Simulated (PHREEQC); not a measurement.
0.91 g of hydrous ferric oxide (600 m²/g; 0.2 weak and 0.005 strong sites per Fe, Dzombak-Morel constants, diffuse double layer) in 1 kg of water with 0.001 mol/kgw of an inert sodium salt and 0.0075 mmol/kgw MnCl2, at 25 °C; the pH is set by adding NaOH or the inert anion's acid. The system is closed to oxygen. The system is closed to CO2. Precipitation was switched off in this run.

Base run: PHREEQC, ion-association model, wateq4f.dat. Each further column changes one thing. The table gives surface charge σ (C/m²).

```tsv
pH	base	background salt from 0.001 to 0.0001 mol/kgw	oxide from 0.91 to 4.5 g/kgw	0.01 mol/kgw CdCl2 added
4	0.128	0.089	0.163	0.256
5.12	0.048	0.022	0.057	0.134
5.88	0.022	0.009	0.024	0.078
7	0.006	0.002	0.006	0.056
8.12	0.000	0.000	0.000	0.056
8.88	-0.004	-0.001	-0.004	0.054
10	-0.016	-0.007	-0.017	0.039
```

 In at least one series the solution becomes supersaturated in solids that the run did not let form, among them Cd(OH)2, CdOHCl.
